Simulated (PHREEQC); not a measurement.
Solution (25 °C): 46 mmol/kgw CsOH, 0.74 mmol/kgw K2SiO3 and 19 mmol/kgw K2CO3. Closed to the air; pH follows from the charge balance.

Equilibrium calculation in PHREEQC: ion-association model, wateq4f.dat.

Task: Give the saturation index SI = log(IAP/K) of Quartz (SiO2), Chalcedony (SiO2), SiO2(a) (SiO2), before anything precipitates. Which could form?

Result: Quartz -2.15; Chalcedony -2.58; SiO2(a) -3.42. All of them are undersaturated. (pH 12.55.)
